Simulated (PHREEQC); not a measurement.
PHREEQC input (Pitzer model, pitzer.dat):

```
SOLUTION 1
  temp 30
  units mol/kgw
  pH 7 charge
  Cl 11.12
  Mg 4.14
  Fe 0.42
  Na 2
END
```

Output (species under 1e-08 mol/kgw left out):

```
Initial solution 1.

-----------------------------Solution composition------------------------------

	Elements           Molality       Moles

	Cl                1.112e+01   1.112e+01
	Fe                4.200e-01   4.200e-01
	Mg                4.140e+00   4.140e+00
	Na                2.000e+00   2.000e+00

----------------------------Description of solution----------------------------

                                       pH  =   2.890      Charge balance
                                       pe  =   4.000
    Specific Conductance (µS/cm,  30°C)  = 166084
                        Density (g/cm³)  =   1.32299
                               Volume (L)  =   1.18240
                        Activity of water  =   0.401
                 Ionic strength (mol/kgw)  =   1.568e+01
                       Mass of water (kg)  =   1.000e+00
                 Total alkalinity (eq/kg)  =   1.574e-14
                       Temperature (°C)  =  30.00
                  Electrical balance (eq)  =   3.628e-12
 Percent error, 100*(Cat-|An|)/(Cat+|An|)  =   0.00
                               Iterations  =  24
                         Gamma iterations  =   9
                      Osmotic coefficient  =   2.87275
                         Density of water  =   0.99564
                                  Total H  = 1.110124e+02
                                  Total O  = 5.550622e+01

----------------------------Distribution of species----------------------------

                                                    MacInnes  MacInnes
                                MacInnes       Log       Log       Log    mole V
   Species          Molality    Activity  Molality  Activity     Gamma  cm³/mol

   H+              5.265e-06   1.288e-03    -5.279    -2.890     2.389      0.00
   H2O             5.551e+01   4.005e-01     1.744    -0.397     0.000     18.09
Cl            1.112e+01
   Cl-             1.112e+01   9.900e+00     1.046     0.996    -0.050     21.09
Fe            4.200e-01
   Fe+2            4.200e-01   4.067e+02    -0.377     2.609     2.986    -12.58
Mg            4.140e+00
   Mg+2            4.140e+00   1.000e+03     0.617     4.329     3.712    -13.75
   MgOH+           5.264e-06   1.583e-05    -5.279    -4.801     0.478     (0)
Na            2.000e+00
   Na+             2.000e+00   3.954e+01     0.301     1.597     1.296      2.87

------------------------------Saturation indices-------------------------------

  Phase               SI** log IAP   log K(303 K,   1 atm)

  Bischofite       -0.59      3.94    4.53  MgCl2:6H2O
  Brucite          -7.53    -18.35  -10.82  Mg(OH)2
  H2O(g)           -1.77     -0.40    1.38  H2O
  Halite            1.00      2.59    1.59  NaCl
  MgCl2_2H2O       -8.62      5.53   14.15  MgCl2:2H2O
  MgCl2_4H2O       -2.15      4.73    6.88  MgCl2:4H2O

**For a gas, SI = log10(fugacity). Fugacity = pressure * phi / 1 atm.
  For ideal gases, phi = 1.
```

Precipitation was switched off in this run. The solution is supersaturated, for example in Halite, so a real one may precipitate; this is no full list. Species that the database lacks are ignored. In brines, pH and single-ion activities rest on the MacInnes convention. Rows of some solids may be left out of the saturation table. The pe isn't typed and stays at its default of 4, so the indices of metals, sulfur and redox gases mean little.
